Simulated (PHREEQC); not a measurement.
Predominance of Ag at 25 °C: total Ag 5e-05 mol/kgw, S(6) 0.022, C(4) 0.0001, in an inert sodium salt; pH is set by adding NaOH or an inert acid, and the ionic strength runs from 0.076 to 0.23 mol/kgw over the map. No CO2 enters from the air. The second axis is pe, inside the stability field of water, with full redox equilibrium; C(-4) is shut off. The run lets Ag2O, Ag2CO3, Ag2SO4, Acanthite, AgMetal precipitate or redissolve, and no other solid.  Each point names the form that holds most of the Ag.

The numbers come from PHREEQC with the ion-association model, wateq4f.dat.

Task: Which form predominates at each of these points? (1) pH 13, pe 6.5 (Eh 0.38 V); (2) pH 3, pe 15.5 (Eh 0.92 V); (3) pH 4, pe -1 (Eh -0.06 V); (4) pH 9, pe -1 (Eh -0.06 V); (5) pH 5, pe 11 (Eh 0.65 V); (6) pH 3, pe -1 (Eh -0.06 V).

Result: (1) AgMetal (solid); (2) Ag+; (3) Acanthite (solid); (4) AgMetal (solid); (5) Ag+; (6) Acanthite (solid).

Phases and species missing from the database can't appear, and slow reactions may keep a real system off this map.
